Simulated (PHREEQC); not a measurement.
0.67 mol of Quartz (SiO2) reacts with 1 kg of water at 80 °C by the database's rate law, with 8.8 m² per mol, salt factor 1. O2 is buffered at 0.21 atm. CO2 from the air is kept out. Precipitation was switched off in this run.

Base run: PHREEQC, ion-association model, phreeqc.dat. Each further column changes one thing. The table gives pH.

```json
[
 {"time (s)": "1880000", "base": "6.27", "temperature from 80 to 95 °C": "6.10"},
 {"time (s)": "5620000", "base": "6.23", "temperature from 80 to 95 °C": "6.05"},
 {"time (s)": "1.12e7", "base": "6.19", "temperature from 80 to 95 °C": "6.02"},
 {"time (s)": "1.69e7", "base": "6.17", "temperature from 80 to 95 °C": "6.00"},
 {"time (s)": "2.06e7", "base": "6.16", "temperature from 80 to 95 °C": "6.00"},
 {"time (s)": "2.44e7", "base": "6.15", "temperature from 80 to 95 °C": "6.00"},
 {"time (s)": "3.00e7", "base": "6.14", "temperature from 80 to 95 °C": "6.00"}
]
```

At this temperature some constants are extrapolated from 25 °C, and those without enthalpy data are left unchanged.
